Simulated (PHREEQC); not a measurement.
Part of a PHREEQC output (Pitzer model, pitzer.dat) (species under 1e-09 mol/kgw left out):

```
Initial solution 1.

-----------------------------Solution composition------------------------------

	Elements           Molality       Moles

	C(4)              4.200e-03   4.200e-03
	Cl                1.600e-03   1.600e-03
	K                 4.200e-03   4.200e-03
	Na                1.600e-03   1.600e-03

----------------------------Description of solution----------------------------

                                       pH  =   8.050      Charge balance
                                       pe  =   4.000
    Specific Conductance (µS/cm,  73°C)  = 1518
                        Density (g/cm³)  =   0.97635
                               Volume (L)  =   1.02475
                        Activity of water  =   1.000
                 Ionic strength (mol/kgw)  =   5.845e-03
                       Mass of water (kg)  =   1.000e+00
                 Total alkalinity (eq/kg)  =   4.200e-03
                       Total CO2 (mol/kg)  =   4.200e-03
                       Temperature (°C)  =  73.00
                  Electrical balance (eq)  =   1.368e-12
 Percent error, 100*(Cat-|An|)/(Cat+|An|)  =   0.00
                               Iterations  =   9
                         Gamma iterations  =   3
                      Osmotic coefficient  =   0.97381
                         Density of water  =   0.97602
                                  Total H  = 1.110165e+02
                                  Total O  = 5.551877e+01

----------------------------Distribution of species----------------------------

                                                    MacInnes  MacInnes
                                MacInnes       Log       Log       Log    mole V
   Species          Molality    Activity  Molality  Activity     Gamma  cm³/mol

   OH-             2.292e-05   2.097e-05    -4.640    -4.678    -0.039     -4.28
   H+              9.779e-09   8.906e-09    -8.010    -8.050    -0.041      0.00
   H2O             5.551e+01   9.998e-01     1.744    -0.000     0.000     18.46
C(4)          4.200e-03
   HCO3-           4.087e-03   3.772e-03    -2.389    -2.423    -0.035     25.80
   CO2             6.789e-05   6.794e-05    -4.168    -4.168     0.000     36.95
   CO3-2           4.498e-05   3.093e-05    -4.347    -4.510    -0.163     -3.95
Cl            1.600e-03
   Cl-             1.600e-03   1.463e-03    -2.796    -2.835    -0.039     17.72
K             4.200e-03
   K+              4.200e-03   3.834e-03    -2.377    -2.416    -0.040      9.92
Na            1.600e-03
   Na+             1.600e-03   1.496e-03    -2.796    -2.825    -0.029      0.03

------------------------------Saturation indices-------------------------------

  Phase               SI** log IAP   log K(346 K,   1 atm)

  CO2(g)           -2.31     -4.17   -1.86  CO2
  H2O(g)           -0.46     -0.00    0.46  H2O
  Halite           -7.28     -5.66    1.62  NaCl
  Kalicinite       -5.04    -14.98   -9.94  KHCO3
  Nahcolite        -4.64    -15.38  -10.74  NaHCO3
  Natron           -9.34    -10.16   -0.82  Na2CO3:10H2O
  Sylvite          -6.49     -5.25    1.24  KCl
  Trona           -14.16    -25.54  -11.38  Na3H(CO3)2:2H2O

**For a gas, SI = log10(fugacity). Fugacity = pressure * phi / 1 atm.
  For ideal gases, phi = 1.
```

Q: What share of the C does its main species hold, and what mean charge does dissolved C carry?

A: HCO3- holds 97 % of the C; over all its species the charge per C is -0.99.

No solid was allowed to form. Complexes and solids missing from the database can't appear. Away from 25 °C the constants follow the database's enthalpies or fits; those with neither stay at their 25 °C values. Rows of some solids may be left out of the saturation table. The pe isn't typed and stays at its default of 4, so the indices of metals, sulfur and redox gases mean little. Solids whose constants lack an enthalpy keep their 25 °C log K in the table.
